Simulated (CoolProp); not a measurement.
A single-stage vapour-compression cycle with the fluid: evaporating at 316.15 K (dew point), condensing at 367.15 K (bubble point), superheat 0 K, subcooling 0 K, compressor efficiency 0.85, no pressure losses. The same conditions are run with several fluids, on thermodynamics alone (safety and materials aside).

Model: reference Helmholtz-energy equation of state of each fluid (R245ca: Zhou 2016; n-heptane: Span 2003; dimethyl carbonate: Zhou 2011; cyclopentane: Gedanitz 2015; vinyl chloride: Thol 2022; R1234ze(E): Thol 2016), in CoolProp.

```
fluid               cooling COP  pressure ratio  discharge temperature (K)  refrigerating effect (kJ/kg)  volumetric capacity (kJ/m³)
------------------  -----------  --------------  -------------------------  ----------------------------  ---------------------------
R245ca                     3.87            4.22                      367.2                           119                         1240
n-heptane                  4.09            6.33                      367.2                           230                          125
dimethyl carbonate         4.51            6.67                      371.2                           310                          184
cyclopentane               4.38            4.39                      369.0                           290                          654
vinyl chloride             4.13            3.15                      389.5                           219                         3820
R1234ze(E)                 2.84            3.23                      370.8                          68.6                         3030
```

The compression ends wet for: R245ca; n-heptane.
